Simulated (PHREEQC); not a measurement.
Part of a PHREEQC output (ion-association model, wateq4f.dat) (species under 1e-09 mol/kgw left out):

```
Initial solution 1.

-----------------------------Solution composition------------------------------

	Elements           Molality       Moles

	Mn(2)             2.900e-03   2.900e-03
	N(5)              4.600e-01   4.600e-01
	Na                2.600e-03   2.600e-03
	Ni                2.300e-01   2.300e-01
	S(6)              4.200e-03   4.200e-03

----------------------------Description of solution----------------------------

                                       pH  =   5.743      Charge balance
                                       pe  =   4.000
                        Activity of water  =   0.988
                 Ionic strength (mol/kgw)  =   6.938e-01
                       Mass of water (kg)  =   1.000e+00
                 Total alkalinity (eq/kg)  =  -4.895e-17
                       Temperature (°C)  =  10.00
                  Electrical balance (eq)  =   1.618e-16
 Percent error, 100*(Cat-|An|)/(Cat+|An|)  =   0.00
                               Iterations  =   6
                                  Total H  = 1.110124e+02
                                  Total O  = 5.690302e+01

----------------------------Distribution of species----------------------------

                                               Log       Log       Log    mole V
   Species          Molality    Activity  Molality  Activity     Gamma  cm³/mol

   H+              2.382e-06   1.806e-06    -5.623    -5.743    -0.120      0.00
   OH-             2.612e-09   1.601e-09    -8.583    -8.796    -0.213     (0)
   H2O             5.551e+01   9.882e-01     1.744    -0.005     0.000     18.02
Mn(2)         2.900e-03
   Mn+2            2.717e-03   6.358e-04    -2.566    -3.197    -0.631     (0)
   Mn(NO3)2        1.649e-04   1.935e-04    -3.783    -3.713     0.069     (0)
   MnSO4           1.857e-05   2.179e-05    -4.731    -4.662     0.069     (0)
   MnOH+           3.700e-09   2.468e-09    -8.432    -8.608    -0.176     (0)
N(5)          4.600e-01
   NO3-            4.597e-01   2.716e-01    -0.338    -0.566    -0.228     (0)
   Mn(NO3)2        1.649e-04   1.935e-04    -3.783    -3.713     0.069     (0)
Na            2.600e-03
   Na+             2.597e-03   1.852e-03    -2.586    -2.732    -0.147     (0)
   NaSO4-          3.222e-06   2.188e-06    -5.492    -5.660    -0.168     (0)
Ni            2.300e-01
   Ni+2            2.272e-01   7.345e-02    -0.644    -1.134    -0.490     (0)
   NiSO4           2.775e-03   3.256e-03    -2.557    -2.487     0.069     (0)
   NiOH+           2.424e-06   1.828e-06    -5.615    -5.738    -0.123     (0)
   Ni(SO4)2-2      1.614e-07   5.218e-08    -6.792    -7.283    -0.490     (0)
   Ni(OH)2         1.875e-09   2.200e-09    -8.727    -8.658     0.069     (0)
S(6)          4.200e-03
   NiSO4           2.775e-03   3.256e-03    -2.557    -2.487     0.069     (0)
   SO4-2           1.402e-03   2.605e-04    -2.853    -3.584    -0.731     (0)
   MnSO4           1.857e-05   2.179e-05    -4.731    -4.662     0.069     (0)
   NaSO4-          3.222e-06   2.188e-06    -5.492    -5.660    -0.168     (0)
   Ni(SO4)2-2      1.614e-07   5.218e-08    -6.792    -7.283    -0.490     (0)
   HSO4-           5.175e-08   3.368e-08    -7.286    -7.473    -0.187     (0)

------------------------------Saturation indices-------------------------------

  Phase               SI** log IAP   log K(283 K,   1 atm)

  Birnessite      -15.83     27.77   43.60  MnO2
  Bunsenite        -3.03     10.35   13.38  NiO
  H2(g)           -19.49    -22.57   -3.08  H2
  H2O(g)           -1.92     -0.01    1.92  H2O
  Hausmannite     -20.60     44.34   64.94  Mn3O4
  Manganite        -7.32     18.02   25.34  MnOOH
  Mirabilite       -7.25     -9.10   -1.85  Na2SO4:10H2O
  MnSO4           -10.05     -6.78    3.27  MnSO4
  Morenosite       -2.28     -4.75   -2.47  NiSO4:7H2O
  Ni(OH)2           0.72     10.34    9.62  Ni(OH)2
  Ni4(OH)6SO4      -5.69     26.31   32.00  Ni4(OH)6SO4
  Nsutite         -14.80     27.77   42.56  MnO2
  O2(g)           -49.58    -52.35   -2.77  O2
  Pyrochroite      -6.92      8.28   15.20  Mn(OH)2
  Pyrolusite      -16.14     27.77   43.91  MnO2
  Retgersite       -2.67     -4.75   -2.08  NiSO4:6H2O
  Thenardite       -8.89     -9.05   -0.16  Na2SO4

**For a gas, SI = log10(fugacity). Fugacity = pressure * phi / 1 atm.
  For ideal gases, phi = 1.
```

### Question
What share of the Ni does its main species hold, and what mean charge does dissolved Ni carry?

### Answer
Ni+2 holds 99 % of the Ni; over all its species the charge per Ni is 1.98.

This is a speciation only: nothing precipitates in the calculation. Species that the database lacks are ignored. In wateq4f.dat the enthalpy of Ni(OH)2 has the wrong sign, so its saturation index can't be trusted away from 25 °C. Constants without temperature data keep their 25 °C values here. Rows of some solids may be left out of the saturation table. The pe isn't typed and stays at its default of 4, so the indices of metals, sulfur and redox gases mean little. Solids whose constants lack an enthalpy keep their 25 °C log K in the table.
